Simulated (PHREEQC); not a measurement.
PHREEQC input (ion-association model, phreeqc.dat):

```
SOLUTION 1
  temp 20
  units mmol/kgw
  pH 7 charge
  F 2
  Cl 0.953
  Ca 0.45
  K 0.053
END
```

Output (species under 1e-12 mol/kgw left out):

```
Initial solution 1.

-----------------------------Solution composition------------------------------

	Elements           Molality       Moles

	Ca                4.500e-04   4.500e-04
	Cl                9.530e-04   9.530e-04
	F                 2.000e-03   2.000e-03
	K                 5.300e-05   5.300e-05

----------------------------Description of solution----------------------------

                                       pH  =   3.053      Charge balance
                                       pe  =   4.000
    Specific Conductance (µS/cm,  20°C)  = 432
                        Density (g/cm³)  =   0.99828
                               Volume (L)  =   1.00182
                        Activity of water  =   1.000
                 Ionic strength (mol/kgw)  =   2.333e-03
                       Mass of water (kg)  =   1.000e+00
                 Total alkalinity (eq/kg)  =  -2.000e-03
                       Temperature (°C)  =  20.00
                  Electrical balance (eq)  =  -2.719e-17
 Percent error, 100*(Cat-|An|)/(Cat+|An|)  =  -0.00
                               Iterations  =   7
                                  Total H  = 1.110144e+02
                                  Total O  = 5.550622e+01

----------------------------Distribution of species----------------------------

                                               Log       Log       Log    mole V
   Species          Molality    Activity  Molality  Activity     Gamma  cm³/mol

   H+              9.301e-04   8.854e-04    -3.031    -3.053    -0.021      0.00
   OH-             8.155e-12   7.731e-12   -11.089   -11.112    -0.023     -4.31
   H2O             5.551e+01   9.999e-01     1.744    -0.000     0.000     18.05
Ca            4.500e-04
   Ca+2            4.500e-04   3.656e-04    -3.347    -3.437    -0.090    -18.15
Cl            9.530e-04
   Cl-             9.530e-04   9.037e-04    -3.021    -3.044    -0.023     17.92
F             2.000e-03
   HF              1.066e-03   1.067e-03    -2.972    -2.972     0.000     12.26
   F-              9.264e-04   8.783e-04    -3.033    -3.056    -0.023     -1.37
   HF2-            3.635e-06   3.448e-06    -5.439    -5.462    -0.023     21.82
K             5.300e-05
   K+              5.300e-05   5.025e-05    -4.276    -4.299    -0.023      8.85

------------------------------Saturation indices-------------------------------

  Phase               SI** log IAP   log K(293 K,   1 atm)

  Fluorite          1.11     -9.55  -10.66  CaF2
  H2(g)           -14.15    -17.23   -3.09  H2
  H2O(g)           -1.63     -0.00    1.63  H2O
  O2(g)           -56.70    -59.55   -2.85  O2
  Sylvite          -8.22     -7.34    0.87  KCl

**For a gas, SI = log10(fugacity). Fugacity = pressure * phi / 1 atm.
  For ideal gases, phi = 1.
```

This is a speciation only: nothing precipitates in the calculation. The solution is supersaturated, for example in Fluorite, so a real one may precipitate; this is no full list. Rows of some solids may be left out of the saturation table. The pe isn't typed and stays at its default of 4, so the indices of metals, sulfur and redox gases mean little.
